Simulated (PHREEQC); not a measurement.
0.5 mol of Ni3(PO4)2 (Ni3(PO4)2) is brought to equilibrium with 1 kg of water holding 20 mmol/kgw HCl, at 25 °C under several pressures of CO2. O2 is buffered at 0.21 atm. Solids allowed: Ni3(PO4)2, Ni(OH)2, NiCO3. Others were left out.

Equilibrium calculation in PHREEQC: ion-association model, wateq4f.dat.

**Question.** Predict CO2 (mol/kgw) at log pCO2 (atm) = -4, -2, -1.5, 0.

**Answer.** 
```json
[
 {"log pCO2 (atm)": "-4", "CO2 (mol/kgw)": "3.37e-6"},
 {"log pCO2 (atm)": "-2", "CO2 (mol/kgw)": "0.000337"},
 {"log pCO2 (atm)": "-1.5", "CO2 (mol/kgw)": "0.00107"},
 {"log pCO2 (atm)": "0", "CO2 (mol/kgw)": "0.0337"}
]
```

Complexes and solids missing from the database can't appear. H3PO4, which wateq4f.dat lacks, is added to it with the constant of phreeqc.dat. The database has no phosphate complexes of Ni.
